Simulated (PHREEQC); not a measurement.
0.023 g of hydrous ferric oxide (600 m²/g; 0.2 weak and 0.005 strong sites per Fe, Dzombak-Morel constants, diffuse double layer) in 1 kg of water with 0.05 mol/kgw of an inert sodium salt and 9.5e-08 mol CdCl2, at 25 °C; the pH is set by adding NaOH or the inert anion's acid. Oxygen is held at 0.21 atm. CO2 from the air is kept out. No solid was allowed to form.

The series has 17 steps of pH, from 4 to 12.

The numbers come from PHREEQC with the ion-association model, wateq4f.dat.

Near which pH is half of the Cd sorbed, and on which side is more sorbed?

Near pH 6.9, with more sorbed at higher pH.
